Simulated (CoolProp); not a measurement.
The fluid at 298.15 K and 10.4 MPa is throttled through a valve to 6.84 MPa with no heat exchange. The same conditions are run with several fluids, on thermodynamics alone (safety and materials aside).

Computed with CoolProp (reference Helmholtz-energy equation of state of each fluid (acetone: Lemmon 2006; R227EA: Lemmon 2016; R141b: Lemmon 2006; nitrous oxide: Lemmon 2006; isobutene: Lemmon 2005)).

Q: Rank acetone, R227EA, R141b, nitrous oxide, isobutene by temperature change (K), highest first.

A: R141b (+1.4), acetone (+1.3), isobutene (+1.1), R227EA (+0.6), nitrous oxide (-2.7)

```tsv
fluid	final density (kg/m³)
acetone	790
R227EA	1430
R141b	1240
nitrous oxide	798
isobutene	598
```
